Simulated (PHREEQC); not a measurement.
Predominance of Fe at 25 °C: total Fe 6e-07 mol/kgw, in an inert sodium salt; pH is set by adding NaOH or an inert acid, and the ionic strength runs from 0.10 to 0.72 mol/kgw over the map. No CO2 enters from the air. The second axis is log10 of total P in mol/kgw; Fe is present as Fe(3), under 0.21 atm of O2. Only these solids could form: Goethite, Strengite.  Each point names the form that holds most of the Fe.

All values are PHREEQC results (ion-association model, wateq4f.dat), not measurements.

```
log total P | pH from 1 to 13 in steps of 0.75
  -1.2 | 2 2 2 4 4 1 1 1 1 1 1 1 1 1 1 1 1
  -1.7 | 2 2 2 4 4 1 1 1 1 1 1 1 1 1 1 1 1
  -2.2 | 2 2 2 4 1 1 1 1 1 1 1 1 1 1 1 1 1
  -2.7 | 2 2 2 1 1 1 1 1 1 1 1 1 1 1 1 1 1
  -3.2 | 2 2 2 1 1 1 1 1 1 1 1 1 1 1 1 1 1
  -3.7 | 2 2 1 1 1 1 1 1 1 1 1 1 1 1 1 1 1
  -4.2 | 3 2 1 1 1 1 1 1 1 1 1 1 1 1 1 1 1
  -4.7 | 3 3 1 1 1 1 1 1 1 1 1 1 1 1 1 1 1
  -5.2 | 3 3 1 1 1 1 1 1 1 1 1 1 1 1 1 1 1
  -5.7 | 3 3 1 1 1 1 1 1 1 1 1 1 1 1 1 1 1
  -6.2 | 3 3 1 1 1 1 1 1 1 1 1 1 1 1 1 1 1
  -6.7 | 3 3 1 1 1 1 1 1 1 1 1 1 1 1 1 1 1
  -7.2 | 3 3 1 1 1 1 1 1 1 1 1 1 1 1 1 1 1
```

Key: 1 = Goethite (solid), 2 = FeH2PO4+2, 3 = Fe+3, 4 = Strengite (solid).

Phases and species missing from the database can't appear, and slow reactions may keep a real system off this map. H3PO4, which wateq4f.dat lacks, is added to it with the constant of phreeqc.dat.
